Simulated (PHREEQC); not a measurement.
PHREEQC input (ion-association model, phreeqc.dat):

```
SOLUTION 1
  temp 75
  units mol/kgw
  pH 7 charge
  Cl 0.05516
  Na 0.00016
  P 0.018
END
```

Output (species under 1e-08 mol/kgw left out):

```
Initial solution 1.

-----------------------------Solution composition------------------------------

	Elements           Molality       Moles

	Cl                5.516e-02   5.516e-02
	Na                1.600e-04   1.600e-04
	P                 1.800e-02   1.800e-02

----------------------------Description of solution----------------------------

                                       pH  =   1.324      Charge balance
                                       pe  =   4.000
    Specific Conductance (µS/cm,  75°C)  = 48427
                        Density (g/cm³)  =   0.97677
                               Volume (L)  =   1.02765
                        Activity of water  =   0.998
                 Ionic strength (mol/kgw)  =   5.692e-02
                       Mass of water (kg)  =   1.000e+00
                 Total alkalinity (eq/kg)  =  -7.300e-02
                       Temperature (°C)  =  75.00
                  Electrical balance (eq)  =  -2.429e-16
 Percent error, 100*(Cat-|An|)/(Cat+|An|)  =  -0.00
                               Iterations  =  11
                                  Total H  = 1.111214e+02
                                  Total O  = 5.557822e+01

----------------------------Distribution of species----------------------------

                                               Log       Log       Log    mole V
   Species          Molality    Activity  Molality  Activity     Gamma  cm³/mol

   H+              5.676e-02   4.741e-02    -1.246    -1.324    -0.078      0.00
   H2O             5.551e+01   9.978e-01     1.744    -0.001     0.000     18.48
Cl            5.516e-02
   Cl-             5.516e-02   4.349e-02    -1.258    -1.362    -0.103     17.88
Na            1.600e-04
   Na+             1.600e-04   1.281e-04    -3.796    -3.893    -0.097      0.29
P             1.800e-02
   H3PO4           1.624e-02   1.646e-02    -1.789    -1.784     0.006     48.99
   H2PO4-          1.757e-03   1.415e-03    -2.755    -2.849    -0.094     31.98

------------------------------Saturation indices-------------------------------

  Phase               SI** log IAP   log K(348 K,   1 atm)

  H2(g)           -10.85    -13.98   -3.13  H2
  H2O(g)           -0.42     -0.00    0.42  H2O
  Halite           -6.86     -5.25    1.60  NaCl
  O2(g)           -47.50    -50.60   -3.10  O2

**For a gas, SI = log10(fugacity). Fugacity = pressure * phi / 1 atm.
  For ideal gases, phi = 1.
```

No solid was allowed to form. Species that the database lacks are ignored. At this temperature some constants are extrapolated from 25 °C, and those without enthalpy data are left unchanged. Rows of some solids may be left out of the saturation table. The pe isn't typed and stays at its default of 4, so the indices of metals, sulfur and redox gases mean little. Solids whose constants lack an enthalpy keep their 25 °C log K in the table.
